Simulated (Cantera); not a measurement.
Standard-state values (1 bar) from the NASA 1993 polynomials, evaluated with Cantera. Values are per mole of reaction as written; species without (g) are pure solids or liquids, kept so even where they would boil at 1 bar.

Problem. Between 300 and 1675 K, where is each reaction favourable under standard conditions?
- KOH ⇌ K(g) + OH(g)

Solution. 
- KOH ⇌ K(g) + OH(g): ΔG° is 474 kJ at 300 K and 176 kJ at 1675 K; it stays positive (K < 1). ΔH° is 498 kJ and ΔS° 193 J/K at 1675 K.
